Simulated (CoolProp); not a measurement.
The fluid at 375.2 K and 6.11 MPa is throttled through a valve to 2.05 MPa with no heat exchange. The same conditions are run with several fluids, on thermodynamics alone (safety and materials aside).

Values from CoolProp's reference Helmholtz-energy equation of state of each fluid (octamethyltrisiloxane (MDM): Thol 2017; acetone: Lemmon 2006; 1-butene: Lemmon 2005; isopentane: Lemmon 2006; diethyl ether: Thol 2014).

| fluid | temperature change (K) | final density (kg/m³) |
|---|---|---|
| octamethyltrisiloxane (MDM) | ? | ? |
| acetone | ? | ? |
| 1-butene | ? | ? |
| isopentane | +0.3 | ? |
| diethyl ether | +0.3 | 610 |

Question: Some entries are withheld; supply them.

Answer: 
- octamethyltrisiloxane (MDM), temperature change (K): +1.3
- octamethyltrisiloxane (MDM), final density (kg/m³): 738
- acetone, temperature change (K): +0.7
- acetone, final density (kg/m³): 694
- 1-butene, temperature change (K): -1.4
- 1-butene, final density (kg/m³): 474
- isopentane, final density (kg/m³): 529
